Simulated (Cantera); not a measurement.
Cantera with NASA thermochemical tables; ideal gases at 1 bar, condensed phases pure. Values are per mole of reaction as written; species without (g) are pure solids or liquids, kept so even where they would boil at 1 bar.

2 Ca + H2O2(g) ⇌ 2 H(g) + 2 CaO, with ΔH° = -697.8 kJ and ΔS° = -13.5 J/K at 300 K.

Problem. How far is the shortcut ΔG° ≈ ΔH°(300 K) − T·ΔS°(300 K) from the full temperature-dependent value at 1575, 1600, 1625, 1650, 1675, 1700, 1725, 1750, 1775 K?

Solution. 
```
T (K)  shortcut (kJ)  full (kJ)  difference (kJ)  difference in log10 K  condensed phases
-----  -------------  ---------  ---------------  ---------------------  ----------------
1575          -676.6     -705.6             29.0                  -0.96     Ca(l), CaO(s)
1600          -676.3     -705.8             29.5                  -0.96     Ca(l), CaO(s)
1625          -675.9     -706.0             30.1                  -0.97     Ca(l), CaO(s)
1650          -675.6     -706.3             30.7                  -0.97     Ca(l), CaO(s)
1675          -675.3     -706.5             31.3                  -0.98     Ca(l), CaO(s)
1700          -674.9     -706.8             31.9                  -0.98     Ca(l), CaO(s)
1725          -674.6     -707.1             32.5                  -0.98     Ca(l), CaO(s)
1750          -674.2     -707.3             33.1                  -0.99     Ca(l), CaO(s)
1775          -673.9     -707.6             33.7                  -0.99     Ca(l), CaO(s)
```
The shortcut ignores heat capacities and the phase changes listed.
